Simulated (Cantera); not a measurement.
Standard-state values (1 bar) from the NASA 1993 polynomials, evaluated with Cantera. Values are per mole of reaction as written; species without (g) are pure solids or liquids, kept so even where they would boil at 1 bar.

Task: Between 423 and 673 K, where is each reaction favourable under standard conditions?
- Sr + 2 NH₄Cl → SrCl₂ + 4 H₂(g) + N₂(g)
- 6 HCl(g) + 2 N(g) + 3 Sr → 3 SrCl₂ + 2 NH₃(g)

Result: 
- Sr + 2 NH₄Cl → SrCl₂ + 4 H₂(g) + N₂(g): ΔG° is -447 kJ at 423 K and -590 kJ at 673 K; it stays negative (K > 1). ΔH° is -207 kJ and ΔS° 569 J/K at 673 K.
- 6 HCl(g) + 2 N(g) + 3 Sr → 3 SrCl₂ + 2 NH₃(g): ΔG° is -2605 kJ at 423 K and -2392 kJ at 673 K; it stays negative (K > 1). ΔH° is -2962 kJ and ΔS° -847 J/K at 673 K.
